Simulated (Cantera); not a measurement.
Standard-state values (1 bar) from the NASA 1993 polynomials, evaluated with Cantera. Values are per mole of reaction as written; species without (g) are pure solids or liquids, kept so even where they would boil at 1 bar. NbO: taken at fixed stoichiometry.

NbO2(g) + 2 H2O(g) ⇌ 2 H2O2(g) + Nb

| T (K) | ΔH° (kJ) | ΔS° (J/K) | ΔG° (kJ) | log10 K | condensed phases |
|---|---|---|---|---|---|
| 300 | 411.0 | -145.1 | 454.5 | -79.14 | Nb(s) |
| 2048 | 435.2 | -124.7 | 690.5 | -17.61 | Nb(s) |
| 2148 | 437.3 | -123.7 | 703.0 | -17.09 | Nb(s) |
| 2248 | 439.5 | -122.7 | 715.3 | -16.62 | Nb(s) |
| 2348 | ___ | ___ | ___ | ___ | Nb(s) |
| 2448 | 444.1 | -120.7 | 739.6 | -15.78 | Nb(s) |
| 2548 | 446.6 | -119.7 | 751.6 | -15.41 | Nb(s) |
| 2648 | 449.3 | -118.7 | 763.6 | -15.06 | Nb(s) |
| 2748 | 452.1 | -117.6 | 775.4 | -14.74 | Nb(s) |
| 2848 | ___ | ___ | ___ | ___ | Nb(l) |

Task: Some entries are withheld; supply them.

Result: 
- 2348, ΔH° (kJ): 441.7
- 2348, ΔS° (J/K): -121.7
- 2348, ΔG° (kJ): 727.5
- 2348, log10 K: -16.18
- 2848, ΔH° (kJ): 481.0
- 2848, ΔS° (J/K): -107.1
- 2848, ΔG° (kJ): 786.1
- 2848, log10 K: -14.42
